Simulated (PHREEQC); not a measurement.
PHREEQC input (ion-association model, phreeqc.dat):

```
SOLUTION 1
  temp 40
  units mol/kgw
  pH 7 charge
  N(5) 0.14
  Cu(2) 0.07
  S(6) 0.051
  Cl 0.15
  K 0.15
END
```

Output:

```
Initial solution 1.

-----------------------------Solution composition------------------------------

	Elements           Molality       Moles

	Cl                1.500e-01   1.500e-01
	Cu(2)             7.000e-02   7.000e-02
	K                 1.500e-01   1.500e-01
	N(5)              1.400e-01   1.400e-01
	S(6)              5.100e-02   5.100e-02

----------------------------Description of solution----------------------------

                                       pH  =   1.247      Charge balance
                                       pe  =   4.000
    Specific Conductance (µS/cm,  40°C)  = 63672
                        Density (g/cm³)  =   1.01252
                               Volume (L)  =   1.01659
                        Activity of water  =   0.990
                 Ionic strength (mol/kgw)  =   3.993e-01
                       Mass of water (kg)  =   1.000e+00
                 Total alkalinity (eq/kg)  =  -1.020e-01
                       Temperature (°C)  =  40.00
                  Electrical balance (eq)  =   4.857e-17
 Percent error, 100*(Cat-|An|)/(Cat+|An|)  =   0.00
                               Iterations  =  10
                                  Total H  = 1.111144e+02
                                  Total O  = 5.613022e+01

----------------------------Distribution of species----------------------------

                                               Log       Log       Log    mole V
   Species          Molality    Activity  Molality  Activity     Gamma  cm³/mol

   H+              7.371e-02   5.657e-02    -1.132    -1.247    -0.115      0.00
   OH-             7.955e-13   5.122e-13   -12.099   -12.291    -0.191     -2.70
   H2O             5.551e+01   9.896e-01     1.744    -0.005     0.000     18.16
Cl            1.500e-01
   Cl-             1.392e-01   9.163e-02    -0.857    -1.038    -0.181     18.90
   CuCl+           1.014e-02   6.696e-03    -1.994    -2.174    -0.180     -1.56
   CuCl2           3.507e-04   3.845e-04    -3.455    -3.415     0.040     45.31
   CuCl3-          2.439e-07   1.610e-07    -6.613    -6.793    -0.180     (0)
   CuCl4-2         4.571e-10   1.029e-10    -9.340    -9.988    -0.648     (0)
Cu(2)         7.000e-02
   Cu+2            5.220e-02   1.349e-02    -1.282    -1.870    -0.588    -25.62
   CuCl+           1.014e-02   6.696e-03    -1.994    -2.174    -0.180     -1.56
   CuSO4           7.309e-03   8.013e-03    -2.136    -2.096     0.040     14.62
   CuCl2           3.507e-04   3.845e-04    -3.455    -3.415     0.040     45.31
   CuCl3-          2.439e-07   1.610e-07    -6.613    -6.793    -0.180     (0)
   CuOH+           3.575e-09   2.360e-09    -8.447    -8.627    -0.180     (0)
   CuCl4-2         4.571e-10   1.029e-10    -9.340    -9.988    -0.648     (0)
   Cu2(OH)2+2      3.659e-11   1.006e-11   -10.437   -10.997    -0.561     (0)
   Cu(OH)2         7.867e-14   8.625e-14   -13.104   -13.064     0.040     (0)
   Cu(OH)3-        1.255e-25   9.091e-26   -24.901   -25.041    -0.140     (0)
   Cu(OH)4-2       1.154e-36   3.173e-37   -35.938   -36.499    -0.561     (0)
H(0)          3.586e-14
   H2              1.793e-14   1.966e-14   -13.746   -13.707     0.040     28.59
K             1.500e-01
   K+              1.467e-01   9.579e-02    -0.833    -1.019    -0.185      9.90
   KSO4-           3.256e-03   2.276e-03    -2.487    -2.643    -0.156     34.97
N(5)          1.400e-01
   NO3-            1.400e-01   8.762e-02    -0.854    -1.057    -0.204     31.25
O(0)          0.000e+00
   O2              0.000e+00   0.000e+00   -60.407   -60.367     0.040     31.40
S(6)          5.100e-02
   HSO4-           2.829e-02   2.049e-02    -1.548    -1.689    -0.140     41.61
   SO4-2           1.215e-02   2.635e-03    -1.916    -2.579    -0.664     18.38
   CuSO4           7.309e-03   8.013e-03    -2.136    -2.096     0.040     14.62
   KSO4-           3.256e-03   2.276e-03    -2.487    -2.643    -0.156     34.97

------------------------------Saturation indices-------------------------------

  Phase               SI** log IAP   log K(313 K,   1 atm)

  H2(g)           -10.58    -13.71   -3.13  H2
  H2O(g)           -1.14     -0.00    1.14  H2O
  O2(g)           -57.38    -60.37   -2.98  O2
  Sylvite          -3.03     -2.06    0.97  KCl

**For a gas, SI = log10(fugacity). Fugacity = pressure * phi / 1 atm.
  For ideal gases, phi = 1.
```

This is a speciation only: nothing precipitates in the calculation. Species that the database lacks are ignored. At this temperature some constants are extrapolated from 25 °C, and those without enthalpy data are left unchanged. Rows of some solids may be left out of the saturation table. The pe isn't typed and stays at its default of 4, so the indices of metals, sulfur and redox gases mean little. Solids whose constants lack an enthalpy keep their 25 °C log K in the table.
